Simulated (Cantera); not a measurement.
Standard-state values (1 bar) from the NASA 1993 polynomials, evaluated with Cantera. Values are per mole of reaction as written; species without (g) are pure solids or liquids, kept so even where they would boil at 1 bar.

Fe2O3 + 2 S + 5 O(g) ⇌ 2 FeSO4

```json
[
 {"T (K)": "300", "ΔH° (kJ)": "-2278.4", "ΔS° (J/K)": "-715.3", "ΔG° (kJ)": "-2063.8", "log10 K": "359.34", "condensed phases": "Fe2O3(s), S(s), FeSO4(s)"},
 {"T (K)": "425", "ΔH° (kJ)": "?", "ΔS° (J/K)": "?", "ΔG° (kJ)": "?", "log10 K": "?", "condensed phases": "Fe2O3(s), S(l), FeSO4(s)"},
 {"T (K)": "475", "ΔH° (kJ)": "-2292.9", "ΔS° (J/K)": "-752.9", "ΔG° (kJ)": "-1935.3", "log10 K": "212.81", "condensed phases": "Fe2O3(s), S(l), FeSO4(s)"},
 {"T (K)": "525", "ΔH° (kJ)": "-2295.9", "ΔS° (J/K)": "-759.0", "ΔG° (kJ)": "-1897.5", "log10 K": "188.78", "condensed phases": "Fe2O3(s), S(l), FeSO4(s)"},
 {"T (K)": "575", "ΔH° (kJ)": "-2298.5", "ΔS° (J/K)": "-763.7", "ΔG° (kJ)": "-1859.4", "log10 K": "168.91", "condensed phases": "Fe2O3(s), S(l), FeSO4(s)"},
 {"T (K)": "625", "ΔH° (kJ)": "-2300.6", "ΔS° (J/K)": "-767.2", "ΔG° (kJ)": "-1821.1", "log10 K": "152.20", "condensed phases": "Fe2O3(s), S(l), FeSO4(s)"},
 {"T (K)": "675", "ΔH° (kJ)": "-2302.3", "ΔS° (J/K)": "-769.9", "ΔG° (kJ)": "-1782.7", "log10 K": "137.95", "condensed phases": "Fe2O3(s), S(l), FeSO4(s)"},
 {"T (K)": "725", "ΔH° (kJ)": "?", "ΔS° (J/K)": "?", "ΔG° (kJ)": "?", "log10 K": "?", "condensed phases": "Fe2O3(s), S(l), FeSO4(s)"},
 {"T (K)": "775", "ΔH° (kJ)": "-2305.2", "ΔS° (J/K)": "-773.9", "ΔG° (kJ)": "-1705.5", "log10 K": "114.95", "condensed phases": "Fe2O3(s), S(l), FeSO4(s)"},
 {"T (K)": "825", "ΔH° (kJ)": "?", "ΔS° (J/K)": "?", "ΔG° (kJ)": "?", "log10 K": "?", "condensed phases": "Fe2O3(s), S(l), FeSO4(s)"},
 {"T (K)": "875", "ΔH° (kJ)": "?", "ΔS° (J/K)": "?", "ΔG° (kJ)": "?", "log10 K": "?", "condensed phases": "Fe2O3(s), S(l), FeSO4(s)"}
]
```

Task: Complete the blanks.

Result: 
- 425, ΔH° (kJ): -2289.6
- 425, ΔS° (J/K): -745.5
- 425, ΔG° (kJ): -1972.7
- 425, log10 K: 242.45
- 725, ΔH° (kJ): -2303.8
- 725, ΔS° (J/K): -772.0
- 725, ΔG° (kJ): -1744.1
- 725, log10 K: 125.66
- 825, ΔH° (kJ): -2306.7
- 825, ΔS° (J/K): -775.7
- 825, ΔG° (kJ): -1666.7
- 825, log10 K: 105.53
- 875, ΔH° (kJ): -2308.3
- 875, ΔS° (J/K): -777.6
- 875, ΔG° (kJ): -1627.9
- 875, log10 K: 97.18
